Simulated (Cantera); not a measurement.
A perfectly stirred reactor is fed with 0.880 % C2H4, 0.227 % O2, 98.9 % N2, equivalence ratio 12, at 1700000 Pa; it is held at 1098 K, and followed from long to short residence time.

Cantera simulation using GRI-Mech 3.0 (53 species, 325 reactions); the numbers are that mechanism's predictions, not measurements. GRI-Mech 3.0 was tuned for natural gas; its chemistry of ethylene as a main component is partial and can be far from experiment. GRI-Mech 3.0 stops at C3 and has no aromatics, soot or wall deposition, so with more carbon than oxygen in the feed, carbon stays in small species such as C2H2 where larger ones or solid carbon would form. The pressure lies above the range GRI-Mech 3.0 was tuned for (to about 10 atm).

Question: Predict: x(C2H4) at τ = 4.20 s; x(O2) at τ = 4.20 s; x(H2) at τ = 4.20 s; x(CH3) at τ = 4.20 s; x(C2H4) at τ = 68.0 ms; x(O2) at τ = 68.0 ms; x(H2) at τ = 68.0 ms; x(CH3) at τ = 68.0 ms.

Answer: 
| Quantity | Result |
|---|---|
| x(C2H4) at τ = 4.20 s | 0.00457 |
| x(O2) at τ = 4.20 s | 1.41e-5 |
| x(H2) at τ = 4.20 s | 0.00229 |
| x(CH3) at τ = 4.20 s | 2.17e-7 |
| x(C2H4) at τ = 68.0 ms | 0.00598 |
| x(O2) at τ = 68.0 ms | 0.000152 |
| x(H2) at τ = 68.0 ms | 0.00168 |
| x(CH3) at τ = 68.0 ms | 1.37e-6 |
